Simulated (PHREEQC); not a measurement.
Consider water at 25 °C with 0.063 mol/kgw NaAsO2, 0.041 mol/kgw NH3 and 0.11 mol/kgw CaCl2. Closed to the air; pH follows from the charge balance.

The numbers come from PHREEQC with the ion-association model, wateq4f.dat.

```
Quantity                  Result
-----------------  -------------
pH                         10.92
ionic strength     0.393 mol/kgw
activity of water          0.992
total alkalinity      104 meq/kg
```

```csv
species,molality,activity,log γ
Cl-,0.220,0.145,-0.180
Ca+2,0.109,0.0298,-0.565
Na+,0.0630,0.0450,-0.146
H2AsO3-,0.0623,0.0455,-0.136
NH3,0.0398,0.0398,0.000
OH-,0.00127,0.000825,-0.186
NH4+,0.00115,0.000841,-0.136
H3AsO3,0.000706,0.000773,0.039
```

This is a speciation only: nothing precipitates in the calculation. Species that the database lacks are ignored.
